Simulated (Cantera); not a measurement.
A Cantera script and what it prints.

```python
import numpy as np
import cantera as ct

gas_names = """
    C CO COS CO2 CS CS2 C2 C2O C3 C3O2 C4 C5 Fe FeC5O5 FeO O O2 O3 S SO SO2 SO3 S2 S2O S8
""".split()
cond_names = """
    C(gr) Fe(a) Fe(c) Fe(d) Fe(L) FeC5O5(L) FeO(s) FeO(L) FeS(a) FeS(b) FeS(c) FeS(L) FeSO4(s) FeS2(s)
    Fe2O3(s) Fe2S3O12(s) Fe3O4(s) S(cr1) S(cr2) S(L)
""".split()


# ... load() reads the species with a 1 bar reference pressure and builds the phases ...
atoms = {
    'FeS': {'Fe': 1, 'S': 1},
    'SO2': {'S': 1, 'O': 2},
    'CO2': {'C': 1, 'O': 2},
}
top_T = {'C(gr)': 4500, 'FeSO4(s)': 950, 'FeS2(s)': 1010, 'Fe2O3(s)': 1830, 'Fe2S3O12(s)': 1100, 'Fe3O4(s)': 1870}  # K; cautious upper limits of use, not melting points


# ... equilibrate(T, P, feed) seeds the gas with the atoms and calls Mixture.equilibrate('TP', solver="vcs", rtol=1e-11, max_steps=5000) ...
results = []
P = 1333.22  # Pa
for T in [1248, 1273, 1298, 1323, 1348, 1373, 1398, 1423, 1448, 1473, 1498]:
    for m in [0.52, 0.62, 0.75, 0.91, 1.1, 1.3, 1.6, 1.9, 2.3, 2.8]:
        feed = {'FeS': 1, 'SO2': m, 'CO2': 1.1}  # mol
        mix = equilibrate(T, P, feed)
        results.append((T, P, feed, dict(zip(mix.species_names, mix.species_moles))))

for T, P, feed, n in results:
    print(f"{T:7g} {feed['SO2']:10.4g}  " + (" + ".join(c for c in cond_names if n.get(c, 0) > 1e-12) or "gas only"))
```

It prints:

```
   1248       0.52  FeO(s) + FeS(c)
   1248       0.62  FeO(s) + FeS(c)
   1248       0.75  FeO(s) + FeS(c)
   1248       0.91  FeO(s) + FeS(c)
   1248        1.1  FeO(s) + FeS(c)
   1248        1.3  FeO(s) + FeS(c)
   1248        1.6  FeS(c) + Fe3O4(s)
   1248        1.9  FeS(c) + Fe3O4(s)
   1248        2.3  FeS(c) + Fe3O4(s)
   1248        2.8  FeS(c) + Fe3O4(s)
   1273       0.52  FeO(s) + FeS(c)
   1273       0.62  FeO(s) + FeS(c)
   1273       0.75  FeO(s) + FeS(c)
   1273       0.91  FeO(s) + FeS(c)
   1273        1.1  FeO(s) + FeS(c)
   1273        1.3  FeO(s) + FeS(c)
   1273        1.6  FeO(s) + FeS(c)
   1273        1.9  FeO(s) + FeS(c)
   1273        2.3  FeO(s) + FeS(c)
   1273        2.8  FeO(s) + FeS(c)
   1298       0.52  FeO(s) + FeS(c)
   1298       0.62  FeO(s) + FeS(c)
   1298       0.75  FeO(s) + FeS(c)
   1298       0.91  FeO(s) + FeS(c)
   1298        1.1  FeO(s) + FeS(c)
   1298        1.3  FeO(s) + FeS(c)
   1298        1.6  FeO(s) + FeS(c)
   1298        1.9  FeO(s) + FeS(c)
   1298        2.3  FeO(s) + FeS(c)
   1298        2.8  FeO(s) + FeS(c)
   1323       0.52  FeO(s) + FeS(c)
   1323       0.62  FeO(s) + FeS(c)
   1323       0.75  FeO(s) + FeS(c)
   1323       0.91  FeO(s) + FeS(c)
   1323        1.1  FeO(s) + FeS(c)
   1323        1.3  FeO(s) + FeS(c)
   1323        1.6  FeO(s) + FeS(c)
   1323        1.9  FeO(s) + FeS(c)
   1323        2.3  FeO(s) + FeS(c)
   1323        2.8  FeO(s) + FeS(c)
   1348       0.52  FeO(s) + FeS(c)
   1348       0.62  FeO(s) + FeS(c)
   1348       0.75  FeO(s) + FeS(c)
   1348       0.91  FeO(s) + FeS(c)
   1348        1.1  FeO(s) + FeS(c)
   1348        1.3  FeO(s) + FeS(c)
   1348        1.6  FeO(s) + FeS(c)
   1348        1.9  FeO(s) + FeS(c)
   1348        2.3  FeO(s) + FeS(c)
   1348        2.8  FeO(s)
   1373       0.52  FeO(s) + FeS(c)
   1373       0.62  FeO(s) + FeS(c)
   1373       0.75  FeO(s) + FeS(c)
   1373       0.91  FeO(s) + FeS(c)
   1373        1.1  FeO(s) + FeS(c)
   1373        1.3  FeO(s) + FeS(c)
   1373        1.6  FeO(s) + FeS(c)
   1373        1.9  FeO(s) + FeS(c)
   1373        2.3  FeO(s)
   1373        2.8  FeO(s)
   1398       0.52  FeO(s) + FeS(c)
   1398       0.62  FeO(s) + FeS(c)
   1398       0.75  FeO(s) + FeS(c)
   1398       0.91  FeO(s) + FeS(c)
   1398        1.1  FeO(s) + FeS(c)
   1398        1.3  FeO(s) + FeS(c)
   1398        1.6  FeO(s) + FeS(c)
   1398        1.9  FeO(s) + FeS(c)
   1398        2.3  FeO(s)
   1398        2.8  FeO(s)
   1423       0.52  FeO(s) + FeS(c)
   1423       0.62  FeO(s) + FeS(c)
   1423       0.75  FeO(s) + FeS(c)
   1423       0.91  FeO(s) + FeS(c)
   1423        1.1  FeO(s) + FeS(c)
   1423        1.3  FeO(s) + FeS(c)
   1423        1.6  FeO(s) + FeS(c)
   1423        1.9  FeO(s)
   1423        2.3  FeO(s)
   1423        2.8  FeO(s)
   1448       0.52  FeO(s) + FeS(c)
   1448       0.62  FeO(s) + FeS(c)
   1448       0.75  FeO(s) + FeS(c)
   1448       0.91  FeO(s) + FeS(c)
   1448        1.1  FeO(s) + FeS(c)
   1448        1.3  FeO(s) + FeS(c)
   1448        1.6  FeO(s)
   1448        1.9  FeO(s)
   1448        2.3  FeO(s)
   1448        2.8  FeO(s)
   1473       0.52  FeO(s) + FeS(L)
   1473       0.62  FeO(s) + FeS(L)
   1473       0.75  FeO(s) + FeS(L)
   1473       0.91  FeO(s) + FeS(L)
   1473        1.1  FeO(s) + FeS(L)
   1473        1.3  FeO(s) + FeS(L)
   1473        1.6  FeO(s)
   1473        1.9  FeO(s)
   1473        2.3  FeO(s)
   1473        2.8  FeO(s)
   1498       0.52  FeO(s) + FeS(L)
   1498       0.62  FeO(s) + FeS(L)
   1498       0.75  FeO(s) + FeS(L)
   1498       0.91  FeO(s) + FeS(L)
   1498        1.1  FeO(s) + FeS(L)
   1498        1.3  FeO(s)
   1498        1.6  FeO(s)
   1498        1.9  FeO(s)
   1498        2.3  FeO(s)
   1498        2.8  FeO(s)
```

Method: chemical equilibrium by Gibbs-energy minimisation in Cantera with the NASA 1993 tables (ideal gas, pure condensed phases). Metal and sulfide melt together well below either melting point, which pure phases cannot show. Mutual solubility and eutectic melting of coexisting phases are not modelled. The tables' stoichiometric FeO is somewhat more stable than real wüstite, so its field is too wide. FeO, FeS: taken at fixed stoichiometry.
